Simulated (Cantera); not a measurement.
Predominance diagram of Li at 725 K against the partial pressures of N₂ and Cl₂ (log10, bar). Standard-state values (1 bar) from the NASA 1993 polynomials, evaluated with Cantera. Candidates: Li(l), LiCl(s), Li₃N(s). Only these pure phases compete in this equilibrium. 

```
log p(Cl₂) \ log p(N₂)
        columns: -21, -20.1, -19.2, -18.3, -17.3, -16.4, -15.5, -14.6, -13.7, -12.8, -11.9, -11, -10, -9.1, -8.2, -7.3, -6.4, -5.5, -4.6, -3.7, -2.7, -1.8, -0.9, 0
      0  A A A A A A A A A A A A A A A A A A A A A A A A
   -6.4  A A A A A A A A A A A A A A A A A A A A A A A A
  -12.9  A A A A A A A A A A A A A A A A A A A A A A A A
  -19.3  A A A A A A A A A A A A A A A A A A A A A A A A
  -25.8  A A A A A A A A A A A A A A A A A A A A A A A A
  -32.2  A A A A A A A A A A A A A A A A A A A A A A A A
  -38.7  A A A A A A A A A A A A A A A A A A A A A A A A
  -45.1  A A A A A A A A A A A A A A A A A A A A A A A A
  -51.6  B B B B B B B B B B B B C C C C C C C C C C C C
    -58  B B B B B B B B B B B B C C C C C C C C C C C C
```

A: LiCl(s); B: Li(l); C: Li₃N(s).
